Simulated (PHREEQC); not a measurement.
Part of a PHREEQC output (ion-association model, phreeqc.dat) (species under 1e-09 mol/kgw left out):

```
Initial solution 1.

-----------------------------Solution composition------------------------------

	Elements           Molality       Moles

	Cl                7.970e-04   7.970e-04
	Cu(2)             2.100e-02   2.100e-02
	Fe(3)             1.890e-04   1.890e-04
	S(6)              2.100e-02   2.100e-02

----------------------------Description of solution----------------------------

                                       pH  =   3.683      Charge balance
                                       pe  =   4.000
    Specific Conductance (µS/cm,  25°C)  = 2829
                        Density (g/cm³)  =   1.00046
                               Volume (L)  =   1.00294
                        Activity of water  =   0.999
                 Ionic strength (mol/kgw)  =   5.390e-02
                       Mass of water (kg)  =   1.000e+00
                 Total alkalinity (eq/kg)  =  -6.080e-04
                       Temperature (°C)  =  25.00
                  Electrical balance (eq)  =  -3.469e-18
 Percent error, 100*(Cat-|An|)/(Cat+|An|)  =  -0.00
                               Iterations  =   9
                                  Total H  = 1.110130e+02
                                  Total O  = 5.559038e+01

----------------------------Distribution of species----------------------------

                                               Log       Log       Log    mole V
   Species          Molality    Activity  Molality  Activity     Gamma  cm³/mol

   H+              2.439e-04   2.075e-04    -3.613    -3.683    -0.070      0.00
   H2O             5.551e+01   9.994e-01     1.744    -0.000     0.000     18.07
Cl            7.970e-04
   Cl-             7.836e-04   6.343e-04    -3.106    -3.198    -0.092     18.26
   CuCl+           1.333e-05   1.081e-05    -4.875    -4.966    -0.091      0.84
   FeCl+2          3.557e-08   1.615e-08    -7.449    -7.792    -0.343     (0)
   CuCl2           3.638e-09   3.684e-09    -8.439    -8.434     0.005     31.02
Cu(2)         2.100e-02
   Cu+2            1.339e-02   6.334e-03    -1.873    -2.198    -0.325    -26.10
   CuSO4           7.600e-03   7.695e-03    -2.119    -2.114     0.005     13.09
   CuCl+           1.333e-05   1.081e-05    -4.875    -4.966    -0.091      0.84
   CuOH+           3.760e-07   3.051e-07    -6.425    -6.516    -0.091     (0)
   Cu2(OH)2+2      9.149e-08   4.074e-08    -7.039    -7.390    -0.351     (0)
   CuCl2           3.638e-09   3.684e-09    -8.439    -8.434     0.005     31.02
   Cu(OH)2         3.033e-09   3.071e-09    -8.518    -8.513     0.005     (0)
Fe(3)         1.890e-04
   FeSO4+          6.700e-05   5.500e-05    -4.174    -4.260    -0.086     (0)
   FeOH+2          5.775e-05   2.622e-05    -4.238    -4.581    -0.343     (0)
   Fe(OH)2+        5.073e-05   4.182e-05    -4.295    -4.379    -0.084     (0)
   Fe(SO4)2-       8.764e-06   7.159e-06    -5.057    -5.145    -0.088     (0)
   Fe+3            3.613e-06   8.431e-07    -5.442    -6.074    -0.632     (0)
   Fe2(OH)2+4      4.709e-07   1.850e-08    -6.327    -7.733    -1.406     (0)
   FeHSO4+2        6.863e-08   3.056e-08    -7.163    -7.515    -0.351     (0)
   FeCl+2          3.557e-08   1.615e-08    -7.449    -7.792    -0.343     (0)
   Fe(OH)3         2.563e-08   2.595e-08    -7.591    -7.586     0.005     (0)
   Fe3(OH)4+5      2.541e-08   1.617e-10    -7.595    -9.791    -2.196     (0)
S(6)          2.100e-02
   SO4-2           1.317e-02   5.950e-03    -1.880    -2.226    -0.345     15.27
   CuSO4           7.600e-03   7.695e-03    -2.119    -2.114     0.005     13.09
   HSO4-           1.469e-04   1.200e-04    -3.833    -3.921    -0.088     40.46
   FeSO4+          6.700e-05   5.500e-05    -4.174    -4.260    -0.086     (0)
   Fe(SO4)2-       8.764e-06   7.159e-06    -5.057    -5.145    -0.088     (0)
   FeHSO4+2        6.863e-08   3.056e-08    -7.163    -7.515    -0.351     (0)

------------------------------Saturation indices-------------------------------

  Phase               SI** log IAP   log K(298 K,   1 atm)

  Fe(OH)3(a)        0.08      4.97    4.89  Fe(OH)3
  Goethite          5.97      4.97   -1.00  FeOOH
  H2(g)           -15.41    -18.52   -3.10  H2
  H2O(g)           -1.50     -0.00    1.50  H2O
  Hematite         13.96      9.95   -4.01  Fe2O3
  O2(g)           -52.46    -55.35   -2.89  O2

**For a gas, SI = log10(fugacity). Fugacity = pressure * phi / 1 atm.
  For ideal gases, phi = 1.
```

### Question
What share of the Cl does its main species hold, and what mean charge does dissolved Cl carry?

### Answer
Cl- holds 98 % of the Cl; over all its species the charge per Cl is -0.97.

This is a speciation only: nothing precipitates in the calculation. Examples of supersaturated solids here: Fe(OH)3(a), Hematite (slow to form). Others may be too. Rows of some solids may be left out of the saturation table. The pe isn't typed and stays at its default of 4, so the indices of metals, sulfur and redox gases mean little.
